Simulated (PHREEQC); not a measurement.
PHREEQC input (ion-association model, phreeqc.dat):

```
SOLUTION 1
  temp 25
  units mol/kgw
  pH 7 charge
  N(-3) 0.014
  Al 0.00013
  Na 0.00013
  C(4) 0.001
  K 0.002
  Br 0.00016
END
```

Output (species under 1e-12 mol/kgw left out):

```
Initial solution 1.

-----------------------------Solution composition------------------------------

	Elements           Molality       Moles

	Al                1.300e-04   1.300e-04
	Br                1.600e-04   1.600e-04
	C(4)              1.000e-03   1.000e-03
	K                 2.000e-03   2.000e-03
	N(-3)             1.400e-02   1.400e-02
	Na                1.300e-04   1.300e-04

----------------------------Description of solution----------------------------

                                       pH  =  10.723      Charge balance
                                       pe  =   4.000
    Specific Conductance (µS/cm,  25°C)  = 409
                        Density (g/cm³)  =   0.99710
                               Volume (L)  =   1.00333
                        Activity of water  =   1.000
                 Ionic strength (mol/kgw)  =   3.356e-03
                       Mass of water (kg)  =   1.000e+00
                 Total alkalinity (eq/kg)  =   1.636e-02
                       Total CO2 (mol/kg)  =   1.000e-03
                       Temperature (°C)  =  25.00
                  Electrical balance (eq)  =  -2.037e-15
 Percent error, 100*(Cat-|An|)/(Cat+|An|)  =  -0.00
                               Iterations  =  10
                                  Total H  = 1.110563e+02
                                  Total O  = 5.551031e+01

----------------------------Distribution of species----------------------------

                                               Log       Log       Log    mole V
   Species          Molality    Activity  Molality  Activity     Gamma  cm³/mol

   OH-             5.701e-04   5.349e-04    -3.244    -3.272    -0.028     -4.08
   H+              2.005e-11   1.892e-11   -10.698   -10.723    -0.025      0.00
   H2O             5.551e+01   9.997e-01     1.744    -0.000     0.000     18.07
Al            1.300e-04
   Al(OH)4-        1.300e-04   1.221e-04    -3.886    -3.913    -0.027     (0)
   Al(OH)3         1.225e-09   1.226e-09    -8.912    -8.912     0.000     (0)
Br            1.600e-04
   Br-             1.600e-04   1.500e-04    -3.796    -3.824    -0.028     24.58
C(4)          1.000e-03
   CO3-2           7.479e-04   5.843e-04    -3.126    -3.233    -0.107     -5.17
   HCO3-           2.507e-04   2.357e-04    -3.601    -3.628    -0.027     24.71
   NaCO3-          1.400e-06   1.314e-06    -5.854    -5.881    -0.027     -0.99
   NaHCO3          1.600e-08   1.601e-08    -7.796    -7.796     0.000      1.80
   CO2             1.002e-08   1.003e-08    -7.999    -7.999     0.000     34.43
K             2.000e-03
   K+              2.000e-03   1.877e-03    -2.699    -2.727    -0.028      9.03
N(-3)         1.400e-02
   NH3             1.352e-02   1.353e-02    -1.869    -1.869     0.000     24.42
   NH4+            4.793e-04   4.492e-04    -3.319    -3.348    -0.028     17.99
Na            1.300e-04
   Na+             1.286e-04   1.208e-04    -3.891    -3.918    -0.027     -1.44
   NaCO3-          1.400e-06   1.314e-06    -5.854    -5.881    -0.027     -0.99
   NaHCO3          1.600e-08   1.601e-08    -7.796    -7.796     0.000      1.80

------------------------------Saturation indices-------------------------------

  Phase               SI** log IAP   log K(298 K,   1 atm)

  Al(OH)3(a)       -2.77      8.03   10.80  Al(OH)3
  CO2(g)           -6.53     -8.00   -1.47  CO2
  Gibbsite         -0.08      8.03    8.11  Al(OH)3
  H2(g)           -29.50    -32.60   -3.10  H2
  H2O(g)           -1.50     -0.00    1.50  H2O
  NH3(g)           -3.66     -1.87    1.80  NH3
  O2(g)           -24.30    -27.19   -2.89  O2

**For a gas, SI = log10(fugacity). Fugacity = pressure * phi / 1 atm.
  For ideal gases, phi = 1.
```

No solid was allowed to form. Rows of some solids may be left out of the saturation table. The pe isn't typed and stays at its default of 4, so the indices of metals, sulfur and redox gases mean little. The printed conductance leaves out ions that have no diffusion coefficient in the database.
